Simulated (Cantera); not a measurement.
An isothermal, constant-pressure homogeneous reactor starts with CH4 : O2 : N2 = 0.0028 : 0.003 : 1 (molar parts), at 1450 K and 9.87 atm.

Detailed kinetics in Cantera: GRI-Mech 3.0 (53 species, 325 reactions).

One state of this run: x CH4 = 0.000297; x O2 = 5.99e-6; x NO = 1.52e-8; x C2H6 = 1.62e-7; x H2O2 = 1.23e-12; x CH2CO = 6.59e-8. x: mole fraction; the columns are a selection and need not sum to one.

Task: Which value of t (s) does it belong to?
A) 0.0141
B) 0.342
C) 1.68
D) 1.00e-6

Result: B, 0.342
